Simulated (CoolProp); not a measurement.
The fluid at 293.15 K and 16 MPa flows at 0.12 m/s in a round tube of 6 mm bore and 15 µm roughness, fully developed (64/Re and Nu = 3.66 if laminar; Colebrook and Gnielinski if turbulent). The same conditions are run with several fluids, on thermodynamics alone (safety and materials aside).

Computed with CoolProp (reference Helmholtz-energy equation of state of each fluid (ethane: Bücker 2006; R125: Lemmon 2005; R1234yf: Lemmon 2022; CH2F2 (R32): Tillner-Roth 1997; ethylbenzene: Zhou 2012)).

| fluid | Reynolds number | Darcy friction factor | pressure drop (Pa/m) | heat-transfer coefficient (W/(m² K)) | mass flow (kg/h) |
|---|---|---|---|---|---|
| ethane | 4580 | 0.0410 | 20.6 | 394 | … |
| R125 | 4480 | 0.0412 | 66.1 | 351 | 16.3 |
| R1234yf | 4050 | 0.0422 | 60.1 | 322 | … |
| CH2F2 (R32) | 5090 | 0.0399 | 50.0 | 624 | 12.8 |
| ethylbenzene | … | 0.0748 | 78.8 | 81.4 | … |

Problem. Fill in the missing entries.

Solution. 
- ethane, mass flow (kg/h): 5.12
- R1234yf, mass flow (kg/h): 14.5
- ethylbenzene, Reynolds number: 856
- ethylbenzene, mass flow (kg/h): 10.7

Transport values come from each fluid's own correlations; those of R1234yf, CH2F2 (R32), ethylbenzene are estimates that may be off by 10 % or more.
